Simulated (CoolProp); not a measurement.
The fluid at 466.33 K and 0.697 MPa is throttled through a valve to 0.108 MPa with no heat exchange. The same conditions are run with several fluids, on thermodynamics alone (safety and materials aside).

Computed with CoolProp (reference Helmholtz-energy equation of state of each fluid (CHF3 (R23): Penoncello 2003; dimethyl ether: Wu 2011; diethyl ether: Thol 2014; the fluoroketone C6F12O (FK-5-1-12): McLinden 2015; chloromethane (R40): Thol 2014)).

```tsv
fluid	temperature change (K)	final density (kg/m³)
CHF3 (R23)	-2.2	1.96
dimethyl ether	-3.4	1.30
diethyl ether	-5.0	2.11
the fluoroketone C6F12O (FK-5-1-12)	-4.4	9.04
chloromethane (R40)	-5.5	1.43
```
